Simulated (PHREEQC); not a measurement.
Predominance of Mn at 25 °C: total Mn 0.0005 mol/kgw, Cl 0.0058, in an inert sodium salt; pH is set by adding NaOH or an inert acid, and the ionic strength runs from 0.021 to 0.16 mol/kgw over the map. No CO2 enters from the air. The second axis is pe, inside the stability field of water, with full redox equilibrium. The run lets Pyrochroite, Pyrolusite, Manganite, Hausmannite, Bixbyite precipitate or redissolve, and no other solid.  Each point names the form that holds most of the Mn.

Equilibrium calculation in PHREEQC: ion-association model, wateq4f.dat.

Q: Which form predominates at each of these points? (1) pH 11, pe -5 (Eh -0.30 V); (2) pH 12, pe 0 (Eh 0.00 V); (3) pH 10, pe 3 (Eh 0.18 V); (4) pH 4, pe 0 (Eh 0.00 V); (5) pH 13, pe 6 (Eh 0.35 V); (6) pH 12, pe -7 (Eh -0.41 V).

A: (1) Pyrochroite (solid); (2) Hausmannite (solid); (3) Hausmannite (solid); (4) Mn+2; (5) Pyrolusite (solid); (6) Pyrochroite (solid).

Phases and species missing from the database can't appear, and slow reactions may keep a real system off this map.  Bromine and chlorine redox is not in the database.
